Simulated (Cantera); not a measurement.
## Reactions in the system F-N-Na-S

Source: NASA polynomial tables (part measured, part estimated), evaluated in Cantera. Values are per mole of reaction as written; species without (g) are pure solids or liquids, kept so even where they would boil at 1 bar.

SF6(g) + 2 Na(g) + N2(g) ⇌ 2 NF3(g) + Na2S

```
T (K)  ΔH° (kJ)  ΔS° (J/K)  ΔG° (kJ)  log10 K
-----  --------  ---------  --------  -------
300       376.4     -172.6     428.2   -74.56
450       379.7     -163.8     453.4   -52.63
475       380.2     -162.6     457.5   -50.31
500       380.8     -161.5     461.5   -48.21
525       381.4     -160.4     465.6   -46.32
550       381.9     -159.3     469.5   -44.59
575       382.5     -158.2     473.5   -43.01
600       383.1     -157.2     477.5   -41.57
625       383.7     -156.2     481.4   -40.23
```
